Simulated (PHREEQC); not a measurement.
Part of a PHREEQC output (ion-association model, phreeqc.dat) (species under 1e-09 mol/kgw left out):

```
Initial solution 1.

-----------------------------Solution composition------------------------------

	Elements           Molality       Moles

	Al                4.620e-03   4.620e-03
	Cl                1.386e-02   1.386e-02
	S(6)              1.800e-01   1.800e-01

----------------------------Description of solution----------------------------

                                       pH  =   0.781      Charge balance
                                       pe  =   4.000
    Specific Conductance (µS/cm,  25°C)  = 65870
                        Density (g/cm³)  =   1.00848
                               Volume (L)  =   1.00971
                        Activity of water  =   0.993
                 Ionic strength (mol/kgw)  =   2.434e-01
                       Mass of water (kg)  =   1.000e+00
                 Total alkalinity (eq/kg)  =  -3.600e-01
                       Temperature (°C)  =  25.00
                  Electrical balance (eq)  =   1.041e-16
 Percent error, 100*(Cat-|An|)/(Cat+|An|)  =   0.00
                               Iterations  =  16
                                  Total H  = 1.113724e+02
                                  Total O  = 5.622622e+01

----------------------------Distribution of species----------------------------

                                               Log       Log       Log    mole V
   Species          Molality    Activity  Molality  Activity     Gamma  cm³/mol

   H+              2.097e-01   1.657e-01    -0.678    -0.781    -0.102      0.00
   H2O             5.551e+01   9.931e-01     1.744    -0.003     0.000     18.07
Al            4.620e-03
   AlSO4+          3.026e-03   2.164e-03    -2.519    -2.665    -0.146     (0)
   Al+3            8.281e-04   9.931e-05    -3.082    -4.003    -0.921    -40.74
   Al(SO4)2-       6.595e-04   4.718e-04    -3.181    -3.326    -0.146     (0)
   AlHSO4+2        1.065e-04   3.180e-05    -3.973    -4.498    -0.525     (0)
   AlOH+2          2.035e-08   5.913e-09    -7.691    -8.228    -0.537    -26.88
Cl            1.386e-02
   Cl-             1.386e-02   9.716e-03    -1.858    -2.013    -0.154     18.50
S(6)          1.800e-01
   HSO4-           1.502e-01   1.110e-01    -0.823    -0.955    -0.131     40.69
   SO4-2           2.535e-02   6.892e-03    -1.596    -2.162    -0.566     16.26
   AlSO4+          3.026e-03   2.164e-03    -2.519    -2.665    -0.146     (0)
   Al(SO4)2-       6.595e-04   4.718e-04    -3.181    -3.326    -0.146     (0)
   AlHSO4+2        1.065e-04   3.180e-05    -3.973    -4.498    -0.525     (0)

------------------------------Saturation indices-------------------------------

  Phase               SI** log IAP   log K(298 K,   1 atm)

  Al(OH)3(a)      -12.47     -1.67   10.80  Al(OH)3
  Gibbsite         -9.78     -1.67    8.11  Al(OH)3
  H2(g)            -9.61    -12.71   -3.10  H2
  H2O(g)           -1.51     -0.00    1.50  H2O
  O2(g)           -64.07    -66.96   -2.89  O2

**For a gas, SI = log10(fugacity). Fugacity = pressure * phi / 1 atm.
  For ideal gases, phi = 1.
```

Problem. What share of the Al does its main species hold, and what mean charge does dissolved Al carry?

Solution. AlSO4+ holds 65 % of the Al; over all its species the charge per Al is 1.10.

No solid was allowed to form. Complexes and solids missing from the database can't appear. Rows of some solids may be left out of the saturation table. The pe isn't typed and stays at its default of 4, so the indices of metals, sulfur and redox gases mean little.
